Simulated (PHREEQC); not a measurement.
Consider water at 25 °C with 0.071 mol KH2PO4, 0.2 mol Na2CO3 and 3.6e-05 mol NaCl per kg of water. Closed to the air; pH follows from the charge balance.

Computed with PHREEQC (ion-association model, phreeqc.dat).

```json
[
 {"quantity": "ionic strength (mol/kgw)", "before": "0.503", "after": "0.116"},
 {"quantity": "Na+ (mol/kgw)", "before": "0.314", "after": "0.0707"},
 {"quantity": "NaCO3- (mol/kgw)", "before": "0.0722", "after": "0.00831"},
 {"quantity": "HCO3- (mol/kgw)", "before": "0.0674", "after": "0.0143"},
 {"quantity": "HPO4-2 (mol/kgw)", "before": "0.0596", "after": "0.0131"}
]
```

Q: Which change was made?
(A) diluted 10-fold with water
(B) KH2PO4 from 0.071 to 0.0639 mol/kgw
(C) diluted 5-fold with water
(D) Na2CO3 from 0.2 to 0.02 mol/kgw
(E) 0.0046 mol/kgw HBF4 added

A: C, diluted 5-fold with water

No solid was allowed to form.
